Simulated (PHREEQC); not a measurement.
## Leach liquor

Solution (20 °C): 0.24 mol HCl, 0.00058 mol Li2SO4 and 0.065 mol Fe2(SO4)3 per kg of water. Closed to the air; pH follows from the charge balance.

The numbers come from PHREEQC with the ion-association model, phreeqc.dat.

Problem. Give the saturation index SI = log(IAP/K) of Fe(OH)3(a) (Fe(OH)3), Goethite (FeOOH), Hematite (Fe2O3), before anything precipitates. Which could form?

Solution. Fe(OH)3(a) -5.06; Goethite +0.65; Hematite +3.30. Supersaturated: Goethite, Hematite. (pH 0.97.)

A positive SI says that a solid can form, not how fast.
